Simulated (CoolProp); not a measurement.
Acetone at 298.15 K and 0.241 MPa is throttled through a valve to 0.0479 MPa with no heat exchange. Each further row changes one setting.

Values from CoolProp's reference Helmholtz-energy equation of state, Lemmon 2006. It is a short technical equation, of lower accuracy than the large ones.

```
case                        temperature change (K)  final phase  final density (kg/m³)
--------------------------  ----------------------  -----------  ---------------------
as stated                                     +0.1       liquid                    785
outlet pressure 0.0144 MPa                       …            …                      …
outlet pressure 0.0623 MPa                    +0.1       liquid                    785
```

**Question.** What belongs in the gaps?

**Answer.** 
- outlet pressure 0.0144 MPa, temperature change (K): -16.4
- outlet pressure 0.0144 MPa, final phase: two-phase, vapour fraction 0.064
- outlet pressure 0.0144 MPa, final density (kg/m³): 5.66
